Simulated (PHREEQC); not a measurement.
**Nickel, zinc or cadmium bath**

A solution holds 0.0027 mol CdCl2, 0.0013 mol NaCl and 0.033 mol FeSO4 per kg of water, at 70 °C. Closed to the air; pH follows from the charge balance.

Model: ion-association model, wateq4f.dat, run in PHREEQC.

**Question.** Give the saturation index SI = log(IAP/K) of Melanterite (FeSO4:7H2O), CdOHCl (CdOHCl), before anything precipitates. Which could form?

**Answer.** Melanterite -2.56; CdOHCl -3.04. All of them are undersaturated. (pH 5.42.)

Constants without temperature data keep their 25 °C values here.
